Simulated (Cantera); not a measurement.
## Al + CO + NH₃ (metals in furnace atmospheres)

Charge: 1 mol Al, 8.8 mol CO, 18 mol NH₃, held at 32.0 Pa.

These are equilibrium values from Cantera (NASA tables, ideal gas, pure condensed phases), not measurements of a reactor. Candidate condensed phases: Al, AlN, Al₂O₃, C, C₆H₆, C₇H₈, C₈H₁₈, H₂O; 148 gas species. Mutual solubility and eutectic melting of coexisting phases are not modelled. Condensed phases not in the tables: aluminium oxynitride. The numbers say what is thermodynamically allowed, not how fast it happens.

From 527 °C to 1027 °C the condensed part is Al₂O₃(s) + C(graphite). From 1127 °C to 1227 °C the condensed part is AlN(s) + Al₂O₃(s). From 1327 °C to 1427 °C the condensed part is AlN(s). From 1527 °C to 1727 °C nothing is condensed.

```tsv
T (°C)	x H₂	x N₂	x CO	x H	x Al	x CO₂	x H₂O	x Al₂O	n Al₂O₃(s)	n C(graphite)	n AlN(s)
527	0.624	0.208	0.166	1.28e-10	<1e-12	0.000875	0.000777	<1e-12	0.500	1.56	0
627	0.624	0.208	0.168	5.16e-9	<1e-12	5.07e-5	8.16e-5	<1e-12	0.500	1.50	0
727	0.624	0.208	0.169	1.00e-7	<1e-12	5.16e-6	1.33e-5	<1e-12	0.500	1.50	0
827	0.624	0.208	0.169	1.14e-6	<1e-12	8.03e-7	3.01e-6	<1e-12	0.500	1.50	0
927	0.624	0.208	0.169	8.71e-6	2.29e-12	1.72e-7	8.73e-7	<1e-12	0.500	1.50	0
1027	0.623	0.208	0.169	4.88e-5	4.58e-9	4.70e-8	3.07e-7	2.39e-11	0.500	1.50	0
1127	0.609	0.192	0.199	0.000212	6.40e-7	5.20e-8	3.46e-7	1.38e-8	0.00106	0	0.998
1227	0.609	0.192	0.199	0.000768	2.47e-5	7.44e-8	5.91e-7	1.47e-6	0.000580	0	0.998
1327	0.607	0.192	0.198	0.00237	0.000599	5.51e-8	5.07e-7	4.64e-5	0	0	0.969
1427	0.595	0.193	0.195	0.00635	0.00988	9.79e-9	1.02e-7	0.000226	0	0	0.530
1527	0.578	0.195	0.191	0.0152	0.0212	1.16e-8	1.34e-7	0.000161	0	0	0
1627	0.563	0.193	0.189	0.0333	0.0213	2.69e-8	3.38e-7	5.97e-5	0	0	0
1727	0.537	0.190	0.186	0.0666	0.0210	5.63e-8	7.46e-7	2.35e-5	0	0	0
```
x: gas mole fraction; n: condensed amount in mol.
